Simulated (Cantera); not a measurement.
A closed system holds: 1 mol SiF₄, a varied amount of H₂, 0.63 mol CH₄, held at 100000 Pa.

Equilibrium computed with Cantera from the NASA thermochemical tables; the gas is ideal and each condensed phase is pure. Candidate condensed phases: C, C₆H₆, C₇H₈, C₈H₁₈, Si, SiC; 113 gas species. The tables' values for SiF₂, SiF₃ are old estimates. The numbers say what is thermodynamically allowed, not how fast it happens.

Question: What condenses at these points (T in K, n(H₂) in mol): (2548, 220); (2348, 630); (2373, 260); (2373, 630); (2523, 220)?

Answer: 
| T (K) | n(H₂) in mol | condensed phases | Si condensed (%) |
|---|---|---|---|
| 2548 | 220 | gas only | 0.0 |
| 2348 | 630 | gas only | 0.0 |
| 2373 | 260 | SiC | 5.0 |
| 2373 | 630 | gas only | 0.0 |
| 2523 | 220 | gas only | 0.0 |
